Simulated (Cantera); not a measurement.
Source: NASA polynomial tables (part measured, part estimated), evaluated in Cantera. Values are per mole of reaction as written; species without (g) are pure solids or liquids, kept so even where they would boil at 1 bar.

BN + B₂O₂(g) → 3 B + NO₂(g), with ΔH° = 741.1 kJ and ΔS° = 0.2 J/K at 300 K.

Q: How far is the shortcut ΔG° ≈ ΔH°(300 K) − T·ΔS°(300 K) from the full temperature-dependent value at 1200, 1250, 1300, 1350, 1400, 1450, 1500 K?

A: 
```tsv
T (K)	shortcut (kJ)	full (kJ)	difference (kJ)	difference in log10 K
1200	740.9	740.3	0.5	-0.02
1250	740.9	740.2	0.7	-0.03
1300	740.9	740.0	0.9	-0.04
1350	740.8	739.8	1.1	-0.04
1400	740.8	739.5	1.3	-0.05
1450	740.8	739.3	1.5	-0.05
1500	740.8	739.1	1.7	-0.06
```
The shortcut ignores the heat-capacity change of the reaction.
